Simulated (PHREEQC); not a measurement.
Predominance of Cd at 25 °C: total Cd 6e-06 mol/kgw, in an inert sodium salt; pH is set by adding NaOH or an inert acid, and the ionic strength runs from 0.010 to 0.41 mol/kgw over the map. No CO2 enters from the air. The second axis is log10 of total C(4) in mol/kgw; Cd is present as Cd, under 0.21 atm of O2. The run lets Cd(OH)2, Otavite precipitate or redissolve, and no other solid.  Each point names the form that holds most of the Cd.

Model: ion-association model, wateq4f.dat, run in PHREEQC.

```
log total C(4) | pH from 2 to 12 in steps of 0.83
    -1 | 1111122222223
  -1.5 | 1111122222223
    -2 | 1111112222223
  -2.5 | 1111112222223
    -3 | 1111111222223
  -3.5 | 1111111222233
    -4 | 1111111122233
  -4.5 | 1111111122233
    -5 | 1111111112333
  -5.5 | 1111111111333
    -6 | 1111111111333
  -6.5 | 1111111111333
    -7 | 1111111111333
```

Key: 1 = Cd+2, 2 = Otavite (solid), 3 = Cd(OH)2 (solid).

Phases and species missing from the database can't appear, and slow reactions may keep a real system off this map.
